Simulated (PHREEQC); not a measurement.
PHREEQC input (ion-association model, phreeqc.dat):

```
SOLUTION 1
  temp 20
  units mol/kgw
  pH 7 charge
  K 0.0944
  P 0.092
END
```

Output (species under 1e-08 mol/kgw left out):

```
Initial solution 1.

-----------------------------Solution composition------------------------------

	Elements           Molality       Moles

	K                 9.440e-02   9.440e-02
	P                 9.200e-02   9.200e-02

----------------------------Description of solution----------------------------

                                       pH  =   5.313      Charge balance
                                       pe  =   4.000
    Specific Conductance (µS/cm,  20°C)  = 7422
                        Density (g/cm³)  =   1.00688
                               Volume (L)  =   1.00569
                        Activity of water  =   0.997
                 Ionic strength (mol/kgw)  =   9.654e-02
                       Mass of water (kg)  =   1.000e+00
                 Total alkalinity (eq/kg)  =   2.400e-03
                       Temperature (°C)  =  20.00
                  Electrical balance (eq)  =  -6.526e-16
 Percent error, 100*(Cat-|An|)/(Cat+|An|)  =  -0.00
                               Iterations  =   9
                                  Total H  = 1.111940e+02
                                  Total O  = 5.587422e+01

----------------------------Distribution of species----------------------------

                                               Log       Log       Log    mole V
   Species          Molality    Activity  Molality  Activity     Gamma  cm³/mol

   H+              5.871e-06   4.860e-06    -5.231    -5.313    -0.082      0.00
   H2O             5.551e+01   9.968e-01     1.744    -0.001     0.000     18.05
K             9.440e-02
   K+              9.424e-02   7.242e-02    -1.026    -1.140    -0.114      9.06
   KHPO4-          1.569e-04   1.242e-04    -3.804    -3.906    -0.101     38.84
P             9.200e-02
   H2PO4-          8.950e-02   7.086e-02    -1.048    -1.150    -0.101     33.67
   HPO4-2          2.296e-03   8.798e-04    -2.639    -3.056    -0.417      7.86
   KHPO4-          1.569e-04   1.242e-04    -3.804    -3.906    -0.101     38.84
   H3PO4           4.668e-05   4.773e-05    -4.331    -4.321     0.010     47.12

------------------------------Saturation indices-------------------------------

  Phase               SI** log IAP   log K(293 K,   1 atm)

  H2(g)           -18.67    -21.75   -3.09  H2
  H2O(g)           -1.64     -0.00    1.63  H2O
  O2(g)           -47.66    -50.51   -2.85  O2

**For a gas, SI = log10(fugacity). Fugacity = pressure * phi / 1 atm.
  For ideal gases, phi = 1.
```

This is a speciation only: nothing precipitates in the calculation. Species that the database lacks are ignored. Rows of some solids may be left out of the saturation table. The pe isn't typed and stays at its default of 4, so the indices of metals, sulfur and redox gases mean little.
